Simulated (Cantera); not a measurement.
SF6 + O2 + H2 (abatement and gas-phase synthesis)

A closed system holds: 1 mol SF6, 0.076 mol O2, 0.17 mol H2, held at 1152 °C and 100 bar.

Equilibrium computed with Cantera from the NASA thermochemical tables; the gas is ideal and each condensed phase is pure. Candidate condensed phases: H2O, H2SO4, S; 43 gas species. The ideal-gas law is rough above about 30 bar. The tables' values for SOF2, SF5, SF3 are old estimates; treat these amounts as uncertain. Rates play no part.

- x(SF6) = 0.676
- x(HF) = 0.253
- x(SO2F2) = 0.0561
- x(SF4) = 0.0125
- x(SOF2) = 0.00106
- x(SF5) = 0.000290
- x(F) = 0.000187
- x(O2) = 0.000101
- x(H2F2) = 9.23e-5
- gas amount = 1.340 mol
- log10 activity of S(l) (absent) = -12.10
